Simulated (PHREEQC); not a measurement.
Predominance of Cd at 25 °C: total Cd 0.004 mol/kgw, in an inert sodium salt; pH is set by adding NaOH or an inert acid, and the ionic strength runs from 0.030 to 0.56 mol/kgw over the map. No CO2 enters from the air. The second axis is log10 of total C(4) in mol/kgw; Cd is present as Cd, under 0.21 atm of O2. Only these solids could form: Cd(OH)2, Otavite.  Each point names the form that holds most of the Cd.

Model: ion-association model, wateq4f.dat, run in PHREEQC.

```
log total C(4) | pH from 1 to 13 in steps of 0.75
    -1 | A  A  A  A  A  C  C  C  C  C  C  C  C  C  C  B  B
 -1.33 | A  A  A  A  A  C  C  C  C  C  C  C  C  C  C  B  B
 -1.67 | A  A  A  A  A  C  C  C  C  C  C  C  C  C  C  B  B
    -2 | A  A  A  A  A  A  C  C  C  C  C  C  C  C  C  B  B
 -2.33 | A  A  A  A  A  A  C  C  C  C  C  C  C  C  B  B  B
 -2.67 | A  A  A  A  A  A  A  C  C  C  C  C  C  B  B  B  B
    -3 | A  A  A  A  A  A  A  A  A  A  B  B  B  B  B  B  B
 -3.33 | A  A  A  A  A  A  A  A  A  A  B  B  B  B  B  B  B
 -3.67 | A  A  A  A  A  A  A  A  A  A  B  B  B  B  B  B  B
    -4 | A  A  A  A  A  A  A  A  A  A  B  B  B  B  B  B  B
 -4.33 | A  A  A  A  A  A  A  A  A  A  B  B  B  B  B  B  B
 -4.67 | A  A  A  A  A  A  A  A  A  A  B  B  B  B  B  B  B
    -5 | A  A  A  A  A  A  A  A  A  A  B  B  B  B  B  B  B
```

Key: A = Cd+2, B = Cd(OH)2 (solid), C = Otavite (solid).

Phases and species missing from the database can't appear, and slow reactions may keep a real system off this map.
